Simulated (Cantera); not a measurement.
# Gas-phase reforming

An isothermal, constant-pressure homogeneous reactor starts with 43.5 % CH4, 42.6 % CO2, 7.39 % H2, 6.52 % N2, at 1325 K and 11.0 bar.

Cantera simulation using GRI-Mech 3.0 (53 species, 325 reactions); the numbers are that mechanism's predictions, not measurements.

```tsv
t (s)	x CH4	x CO2	x H2	x CH2CO	x CH3	x HO2	x H2O
0.000100	0.435	0.426	0.0739	<1e-12	2.58e-6	<1e-12	4.45e-7
0.000307	0.435	0.426	0.0739	<1e-12	4.17e-6	<1e-12	2.84e-6
0.000942	0.435	0.426	0.0739	1.52e-12	4.34e-6	<1e-12	1.15e-5
0.00289	0.435	0.426	0.0739	1.69e-11	4.51e-6	<1e-12	3.87e-5
0.00888	0.435	0.426	0.0739	1.70e-10	4.93e-6	<1e-12	0.000128
0.0273	0.434	0.426	0.0740	1.57e-9	5.64e-6	<1e-12	0.000438
0.0837	0.432	0.424	0.0744	1.04e-8	6.09e-6	<1e-12	0.00150
0.257	0.426	0.420	0.0759	4.85e-8	6.27e-6	<1e-12	0.00494
0.788	0.409	0.404	0.0798	2.30e-7	6.65e-6	<1e-12	0.0163
2.42	0.363	0.355	0.0808	1.34e-6	7.64e-6	<1e-12	0.0550
7.43	0.280	0.252	0.0719	7.20e-6	8.68e-6	<1e-12	0.137
22.8	0.251	0.209	0.0765	8.97e-6	8.90e-6	<1e-12	0.160
70.0	0.256	0.190	0.0900	5.78e-6	8.34e-6	<1e-12	0.146
```
x: mole fraction; the columns are a selection and need not sum to one.

Equilibrium at this temperature and pressure: CH4 0.0227, CO2 0.00611, H2 0.470, CH2CO 8.40e-8, CH3 3.24e-7, HO2 <1e-12, H2O 0.0118 (gas phase only).
